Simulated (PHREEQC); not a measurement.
PHREEQC input (ion-association model, phreeqc.dat):

```
SOLUTION 1
  temp 69
  units mol/kgw
  pH 7 charge
  N(5) 0.166
  Cu(2) 0.083
  Cl 0.011
  B 0.079
END
```

Output (species under 1e-12 mol/kgw left out):

```
Initial solution 1.

-----------------------------Solution composition------------------------------

	Elements           Molality       Moles

	B                 7.900e-02   7.900e-02
	Cl                1.100e-02   1.100e-02
	Cu(2)             8.300e-02   8.300e-02
	N(5)              1.660e-01   1.660e-01

----------------------------Description of solution----------------------------

                                       pH  =   2.070      Charge balance
                                       pe  =   4.000
    Specific Conductance (µS/cm,  69°C)  = 37615
                        Density (g/cm³)  =   0.99225
                               Volume (L)  =   1.02882
                        Activity of water  =   0.994
                 Ionic strength (mol/kgw)  =   2.538e-01
                       Mass of water (kg)  =   1.000e+00
                 Total alkalinity (eq/kg)  =  -1.100e-02
                       Temperature (°C)  =  69.00
                  Electrical balance (eq)  =   3.175e-16
 Percent error, 100*(Cat-|An|)/(Cat+|An|)  =   0.00
                               Iterations  =  11
                                  Total H  = 1.112604e+02
                                  Total O  = 5.624122e+01

----------------------------Distribution of species----------------------------

                                               Log       Log       Log    mole V
   Species          Molality    Activity  Molality  Activity     Gamma  cm³/mol

   H+              1.100e-02   8.516e-03    -1.959    -2.070    -0.111      0.00
   OH-             2.693e-11   1.795e-11   -10.570   -10.746    -0.176     -3.25
   H2O             5.551e+01   9.941e-01     1.744    -0.003     0.000     18.42
B             7.900e-02
   H3BO3           7.900e-02   8.375e-02    -1.102    -1.077     0.025     41.40
   H2BO3-          1.588e-08   1.139e-08    -7.799    -7.943    -0.144     (0)
Cl            1.100e-02
   Cl-             7.911e-03   5.355e-03    -2.102    -2.271    -0.169     18.44
   CuCl+           3.072e-03   2.090e-03    -2.513    -2.680    -0.167     -5.39
   CuCl2           8.583e-06   9.099e-06    -5.066    -5.041     0.025     62.28
   CuCl3-          5.013e-10   3.411e-10    -9.300    -9.467    -0.167     (0)
Cu(2)         8.300e-02
   Cu+2            7.992e-02   2.218e-02    -1.097    -1.654    -0.557    -26.43
   CuCl+           3.072e-03   2.090e-03    -2.513    -2.680    -0.167     -5.39
   CuCl2           8.583e-06   9.099e-06    -5.066    -5.041     0.025     62.28
   Cu2(OH)2+2      4.981e-08   1.320e-08    -7.303    -7.879    -0.577     (0)
   CuOH+           3.806e-08   2.589e-08    -7.420    -7.587    -0.167     (0)
   CuCl3-          5.013e-10   3.411e-10    -9.300    -9.467    -0.167     (0)
   Cu(OH)2         5.957e-12   6.315e-12   -11.225   -11.200     0.025     (0)
N(5)          1.660e-01
   NO3-            1.660e-01   1.082e-01    -0.780    -0.966    -0.186     32.42

------------------------------Saturation indices-------------------------------

  Phase               SI** log IAP   log K(342 K,   1 atm)

  H2(g)           -12.32    -15.46   -3.14  H2
  H2O(g)           -0.54     -0.00    0.53  H2O
  O2(g)           -46.01    -49.10   -3.09  O2

**For a gas, SI = log10(fugacity). Fugacity = pressure * phi / 1 atm.
  For ideal gases, phi = 1.
```

Precipitation was switched off in this run. At this temperature some constants are extrapolated from 25 °C, and those without enthalpy data are left unchanged. Rows of some solids may be left out of the saturation table. The pe isn't typed and stays at its default of 4, so the indices of metals, sulfur and redox gases mean little. Solids whose constants lack an enthalpy keep their 25 °C log K in the table.
